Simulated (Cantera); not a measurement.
# Dilute partial oxidation

An isothermal, constant-pressure homogeneous reactor starts with C₂H₆ : O₂ : N₂ = 0.0041 : 0.0033 : 1 (molar parts), equivalence ratio 4.3, at 1550 K and 100000 Pa.

Computed with Cantera and GRI-Mech 3.0 (53 species, 325 reactions).

| t (s) | x C₂H₆ | x O₂ | x HO₂ | x NO | x CH₂ | x HCO | x CO₂ |
|---|---|---|---|---|---|---|---|
| 0.000800 | 1.86e-5 | 0.00145 | 4.30e-7 | 4.04e-7 | 3.28e-6 | 1.39e-7 | 0.000133 |
| 0.00165 | 7.97e-6 | 0.000648 | 1.27e-7 | 6.68e-7 | 1.46e-6 | 2.15e-8 | 0.000204 |
| 0.00340 | 4.26e-6 | 0.000297 | 4.74e-8 | 6.69e-7 | 4.39e-7 | 3.10e-9 | 0.000235 |
| 0.00701 | 2.10e-6 | 0.000144 | 1.95e-8 | 6.04e-7 | 1.30e-7 | 6.01e-10 | 0.000250 |
| 0.0144 | 9.48e-7 | 6.84e-5 | 7.76e-9 | 5.44e-7 | 4.03e-8 | 1.56e-10 | 0.000261 |
| 0.0298 | 4.00e-7 | 3.03e-5 | 2.78e-9 | 5.01e-7 | 1.29e-8 | 5.19e-11 | 0.000270 |
| 0.0614 | 1.79e-7 | 1.15e-5 | 8.51e-10 | 4.70e-7 | 4.57e-9 | 2.31e-11 | 0.000279 |
| 0.126 | 1.06e-7 | 3.01e-6 | 1.92e-10 | 4.43e-7 | 2.17e-9 | 1.46e-11 | 0.000291 |
| 0.261 | 8.48e-8 | 3.01e-7 | 1.82e-11 | 4.10e-7 | 1.57e-9 | 1.25e-11 | 0.000310 |
| 0.537 | 7.67e-8 | 3.08e-9 | <1e-12 | 3.56e-7 | 1.45e-9 | 1.23e-11 | 0.000338 |
| 1.11 | 6.66e-8 | <1e-12 | <1e-12 | 2.75e-7 | 1.36e-9 | 1.24e-11 | 0.000376 |
| 2.28 | 5.41e-8 | <1e-12 | <1e-12 | 1.84e-7 | 1.23e-9 | 1.27e-11 | 0.000404 |
| 4.71 | 4.20e-8 | <1e-12 | <1e-12 | 1.26e-7 | 1.08e-9 | 1.33e-11 | 0.000403 |
| 9.70 | 3.20e-8 | <1e-12 | <1e-12 | 1.20e-7 | 8.99e-10 | 1.44e-11 | 0.000375 |
| 20.0 | 2.26e-8 | <1e-12 | <1e-12 | 1.24e-7 | 6.94e-10 | 1.64e-11 | 0.000326 |
x: mole fraction; the columns are a selection and need not sum to one.

Equilibrium at this temperature and pressure: C₂H₆ 1.22e-12, O₂ <1e-12, HO₂ <1e-12, NO <1e-12, CH₂ 2.91e-12, HCO 2.90e-11, CO₂ 2.52e-9 (gas phase only).
